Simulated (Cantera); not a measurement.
Source: NASA polynomial tables (part measured, part estimated), evaluated in Cantera. Values are per mole of reaction as written; species without (g) are pure solids or liquids, kept so even where they would boil at 1 bar.

2 C + K2CO3 → 2 K(g) + 3 CO(g)

| T (K) | ΔH° (kJ) | ΔS° (J/K) | ΔG° (kJ) | log10 K | condensed phases |
|---|---|---|---|---|---|
| 300 | ? | ? | ? | ? | C(graphite), K2CO3(s) |
| 1898 | 834.6 | 600.1 | -304.3 | 8.38 | C(graphite), K2CO3(l) |
| 1948 | ? | ? | ? | ? | C(graphite), K2CO3(l) |
| 1998 | 823.7 | 594.5 | -364.1 | 9.52 | C(graphite), K2CO3(l) |
| 2048 | 818.2 | 591.8 | -393.7 | 10.04 | C(graphite), K2CO3(l) |
| 2098 | 812.8 | 589.1 | -423.2 | 10.54 | C(graphite), K2CO3(l) |
| 2148 | 807.4 | 586.6 | -452.6 | 11.01 | C(graphite), K2CO3(l) |
| 2198 | 802.0 | 584.1 | -481.9 | 11.45 | C(graphite), K2CO3(l) |
| 2248 | 796.5 | 581.7 | -511.0 | 11.87 | C(graphite), K2CO3(l) |
| 2298 | 791.1 | 579.3 | -540.1 | 12.28 | C(graphite), K2CO3(l) |
| 2348 | 785.7 | 577.0 | -569.0 | 12.66 | C(graphite), K2CO3(l) |

Fill in the missing entries.


- 300, ΔH° (kJ): 996.6
- 300, ΔS° (J/K): 746.6
- 300, ΔG° (kJ): 772.6
- 300, log10 K: -134.52
- 1948, ΔH° (kJ): 829.1
- 1948, ΔS° (J/K): 597.2
- 1948, ΔG° (kJ): -334.3
- 1948, log10 K: 8.96
